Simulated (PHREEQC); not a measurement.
## Hard or scaling water: an equilibrium model

Make-up at 25 °C: 0.0039 mol/kgw CaCl2, 0.00038 mol/kgw Na2HPO4 and 0.15 mol/kgw NaCl. Closed to the air; pH follows from the charge balance.

All values are PHREEQC results (ion-association model, phreeqc.dat), not measurements.

Q: Give the saturation index SI = log(IAP/K) of Hydroxyapatite (Ca5(PO4)3OH), Halite (NaCl), before anything precipitates. Which could form?

A: Hydroxyapatite +8.68; Halite -3.45. Supersaturated: Hydroxyapatite. (pH 7.98.)
